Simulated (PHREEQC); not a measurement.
## Acid mine or pickling water

Model water analysis in mg/kgw, 25 °C, pH 1.83, pe 8.8:

| constituent | mg/kgw |
|---|---|
| Na | 400 |
| K | 42.1 |
| Ca | 397 |
| Mg | 248 |
| Cl | 832 |
| S(6) as SO4 | 3110 |
| O(0) (dissolved oxygen) | 0.892 |
| Mn(2) | 79.7 |

Na is adjusted to close the charge balance.
Valence states are taken as typed.

All values are PHREEQC results (ion-association model, phreeqc.dat), not measurements.

**Question.** Give the saturation index SI = log(IAP/K) of Gypsum (CaSO4:2H2O), Sylvite (KCl), Halite (NaCl), before anything precipitates. Which could form?

**Answer.** Gypsum -0.23; Sylvite -5.74; Halite -5.24. All of them are undersaturated. (pH 1.83.)
